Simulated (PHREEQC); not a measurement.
Consider water at 20 °C with 0.019 mol RbOH, 0.0011 mol K2SiO3 and 0.028 mol HI per kg of water. Closed to the air; pH follows from the charge balance.

Model: ion-association model, wateq4f.dat, run in PHREEQC.

| Item | Value |
|---|---|
| pH | 2.22 |
| ionic strength | 0.0280 mol/kgw |
| total alkalinity | -6.80 meq/kg |

| species | molality | activity | log γ |
|---|---|---|---|
| I- | 0.0280 | 0.0239 | -0.068 |
| Rb+ | 0.0190 | 0.0162 | -0.068 |
| H+ | 0.00680 | 0.00597 | -0.057 |
| K+ | 0.00220 | 0.00187 | -0.071 |
| H4SiO4 | 0.00110 | 0.00111 | 0.003 |

This is a speciation only: nothing precipitates in the calculation. Examples of supersaturated solids here: Quartz (slow to form), Chalcedony (slow to form). Others may be too. Species that the database lacks are ignored.
